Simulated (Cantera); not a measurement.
Standard-state values (1 bar) from the NASA 1993 polynomials, evaluated with Cantera. Values are per mole of reaction as written; species without (g) are pure solids or liquids, kept so even where they would boil at 1 bar.

Between 350 and 950 K, where is each reaction favourable under standard conditions?
- 2 NF3(g) + 6 Li → 2 Li3N + 3 F2(g)


- 2 NF3(g) + 6 Li → 2 Li3N + 3 F2(g): ΔG° is -79 kJ at 350 K and -77 kJ at 950 K; it stays negative (K > 1). ΔH° is -80 kJ and ΔS° -3 J/K at 950 K.
